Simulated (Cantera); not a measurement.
A freely propagating, adiabatic, planar premixed flame of 10.4 % CH4, 16.0 % O2, 73.6 % N2, equivalence ratio 1.3, unburnt at 600 K and 0.987 atm; mixture-averaged transport, grid criteria slope 0.08 and curve 0.16, no radiation.

Computed with Cantera and GRI-Mech 3.0 (53 species, 325 reactions). Burning velocities carry a grid error of a few per cent, more on coarse grids.

**Question.** Predict: laminar burning velocity; thermal thickness; peak x(CH2O); peak x(H2O2); peak x(HCN); peak x(H2).

**Answer.** 
```
Property                     Result
------------------------  ---------
laminar burning velocity  65.1 cm/s
thermal thickness          0.515 mm
peak x(CH2O)               0.000935
peak x(H2O2)                9.29e-6
peak x(HCN)                 2.93e-5
peak x(H2)                   0.0405
```
